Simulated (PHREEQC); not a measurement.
Part of a PHREEQC output (ion-association model, phreeqc.dat) (species under 1e-09 mol/kgw left out):

```
Initial solution 1.

-----------------------------Solution composition------------------------------

	Elements           Molality       Moles

	F                 1.132e-02   1.132e-02
	Na                8.000e-07   8.000e-07
	P                 1.400e-03   1.400e-03
	Si                4.200e-04   4.200e-04

----------------------------Description of solution----------------------------

                                       pH  =   2.666      Charge balance
                                       pe  =   4.000
    Specific Conductance (µS/cm,  80°C)  = 2132
                        Density (g/cm³)  =   0.97198
                               Volume (L)  =   1.02923
                        Activity of water  =   1.000
                 Ionic strength (mol/kgw)  =   2.424e-03
                       Mass of water (kg)  =   1.000e+00
                 Total alkalinity (eq/kg)  =  -1.272e-02
                       Temperature (°C)  =  80.00
                  Electrical balance (eq)  =   2.901e-14
 Percent error, 100*(Cat-|An|)/(Cat+|An|)  =   0.00
                               Iterations  =  10
                                  Total H  = 1.110285e+02
                                  Total O  = 5.551293e+01

----------------------------Distribution of species----------------------------

                                               Log       Log       Log    mole V
   Species          Molality    Activity  Molality  Activity     Gamma  cm³/mol

   H+              2.282e-03   2.157e-03    -2.642    -2.666    -0.024      0.00
   H2O             5.551e+01   9.998e-01     1.744    -0.000     0.000     18.54
F             1.132e-02
   HF              9.353e-03   9.358e-03    -2.029    -2.029     0.000     13.90
   F-              1.039e-03   9.770e-04    -2.984    -3.010    -0.027     -2.66
   SiF6-2          1.409e-04   1.110e-04    -3.851    -3.955    -0.104     42.02
   HF2-            4.164e-05   3.918e-05    -4.380    -4.407    -0.026     22.29
Na            8.000e-07
   Na+             7.996e-07   7.529e-07    -6.097    -6.123    -0.026      0.10
P             1.400e-03
   H2PO4-          9.208e-04   8.677e-04    -3.036    -3.062    -0.026     31.35
   H3PO4           4.791e-04   4.794e-04    -3.320    -3.319     0.000     49.08
   HPO4-2          4.114e-08   3.239e-08    -7.386    -7.490    -0.104      2.81
Si            4.200e-04
   H4SiO4          2.791e-04   2.792e-04    -3.554    -3.554     0.000     49.37
   SiF6-2          1.409e-04   1.110e-04    -3.851    -3.955    -0.104     42.02

------------------------------Saturation indices-------------------------------

  Phase               SI** log IAP   log K(353 K,   1 atm)

  Chalcedony       -0.54     -3.55   -3.01  SiO2
  H2(g)           -13.55    -16.68   -3.13  H2
  H2O(g)           -0.33     -0.00    0.33  H2O
  O2(g)           -40.92    -44.03   -3.11  O2
  Quartz           -0.26     -3.55   -3.30  SiO2
  SiO2(a)          -1.22     -3.55   -2.33  SiO2

**For a gas, SI = log10(fugacity). Fugacity = pressure * phi / 1 atm.
  For ideal gases, phi = 1.
```

### Question
What share of the P does its main species hold, and what mean charge does dissolved P carry?

### Answer
H2PO4- holds 66 % of the P; over all its species the charge per P is -0.66.

This is a speciation only: nothing precipitates in the calculation. Complexes and solids missing from the database can't appear. Constants without temperature data keep their 25 °C values here. SiF6-2 is the database's only silicon fluoride. Rows of some solids may be left out of the saturation table. The pe isn't typed and stays at its default of 4, so the indices of metals, sulfur and redox gases mean little. The printed conductance leaves out ions that have no diffusion coefficient in the database. Solids whose constants lack an enthalpy keep their 25 °C log K in the table.
